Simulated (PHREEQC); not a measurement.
Part of a PHREEQC output (ion-association model, phreeqc.dat) (species under 1e-09 mol/kgw left out):

```
Initial solution 1.

-----------------------------Solution composition------------------------------

	Elements           Molality       Moles

	C(4)              2.362e-03   2.362e-03  Equilibrium with CO2(g)
	F                 9.316e-02   9.316e-02
	N(-3)             9.700e-04   9.700e-04
	Na                6.200e-03   6.200e-03
	S(6)              3.100e-03   3.100e-03
	Si                3.700e-05   3.700e-05

----------------------------Description of solution----------------------------

                                       pH  =   2.178      Charge balance
                                       pe  =   4.000
    Specific Conductance (µS/cm,  40°C)  = 4609
                        Density (g/cm³)  =   0.99335
                               Volume (L)  =   1.00913
                        Activity of water  =   0.998
                 Ionic strength (mol/kgw)  =   1.645e-02
                       Mass of water (kg)  =   1.000e+00
                 Total alkalinity (eq/kg)  =  -9.219e-02
                       Total CO2 (mol/kg)  =   2.362e-03
                       Temperature (°C)  =  40.00
                  Electrical balance (eq)  =  -1.125e-17
 Percent error, 100*(Cat-|An|)/(Cat+|An|)  =  -0.00
                               Iterations  =  14
                                  Total H  = 1.111084e+02
                                  Total O  = 5.552334e+01

----------------------------Distribution of species----------------------------

                                               Log       Log       Log    mole V
   Species          Molality    Activity  Molality  Activity     Gamma  cm³/mol

   H+              7.432e-03   6.645e-03    -2.129    -2.178    -0.049      0.00
   H2O             5.551e+01   9.981e-01     1.744    -0.001     0.000     18.16
C(4)          2.362e-03
   CO2             2.361e-03   2.370e-03    -2.627    -2.625     0.002     35.16
   HCO3-           2.036e-07   1.795e-07    -6.691    -6.746    -0.055     25.59
   (CO2)2          1.618e-07   1.624e-07    -6.791    -6.789     0.002     70.32
F             9.316e-02
   HF              8.103e-02   8.134e-02    -1.091    -1.090     0.002     13.06
   F-              7.073e-03   6.181e-03    -2.150    -2.209    -0.059     -1.23
   HF2-            2.406e-03   2.111e-03    -2.619    -2.676    -0.057     22.62
   SiF6-2          3.700e-05   2.220e-05    -4.432    -4.654    -0.222     43.51
   NaF             1.914e-05   1.921e-05    -4.718    -4.716     0.002      7.73
N(-3)         9.700e-04
   NH4+            9.563e-04   8.314e-04    -3.019    -3.080    -0.061     18.33
   NH4SO4-         1.374e-05   1.205e-05    -4.862    -4.919    -0.057     41.42
Na            6.200e-03
   Na+             6.143e-03   5.401e-03    -2.212    -2.268    -0.056     -0.70
   NaSO4-          3.781e-05   3.333e-05    -4.422    -4.477    -0.055     13.91
   NaF             1.914e-05   1.921e-05    -4.718    -4.716     0.002      7.73
S(6)          3.100e-03
   SO4-2           1.877e-03   1.125e-03    -2.726    -2.949    -0.222     16.19
   HSO4-           1.171e-03   1.027e-03    -2.931    -2.988    -0.057     41.11
   NaSO4-          3.781e-05   3.333e-05    -4.422    -4.477    -0.055     13.91
   NH4SO4-         1.374e-05   1.205e-05    -4.862    -4.919    -0.057     41.42
Si            3.700e-05
   SiF6-2          3.700e-05   2.220e-05    -4.432    -4.654    -0.222     43.51

------------------------------Saturation indices-------------------------------

  Phase               SI** log IAP   log K(313 K,   1 atm)

  Chalcedony       -8.92    -12.30   -3.39  SiO2
  CO2(g)           -1.00     -2.63   -1.63  CO2	 Pressure   0.1 atm, phi 1.000
  H2(g)           -12.44    -15.57   -3.13  H2
  H2O(g)           -1.14     -0.00    1.14  H2O
  NH3(g)          -11.21     -9.71    1.50  NH3
  O2(g)           -53.65    -56.64   -2.98  O2
  Quartz           -8.53    -12.30   -3.77  SiO2
  SiO2(a)          -9.71    -12.30   -2.59  SiO2

**For a gas, SI = log10(fugacity). Fugacity = pressure * phi / 1 atm.
  For ideal gases, phi = 1.
```

Problem. What share of the S does its main species hold, and what mean charge does dissolved S carry?

Solution. SO4-2 holds 61 % of the S; over all its species the charge per S is -1.61.

Precipitation was switched off in this run. At this temperature some constants are extrapolated from 25 °C, and those without enthalpy data are left unchanged. SiF6-2 is the database's only silicon fluoride. Rows of some solids may be left out of the saturation table. The pe isn't typed and stays at its default of 4, so the indices of metals, sulfur and redox gases mean little. The printed conductance leaves out ions that have no diffusion coefficient in the database. Solids whose constants lack an enthalpy keep their 25 °C log K in the table.
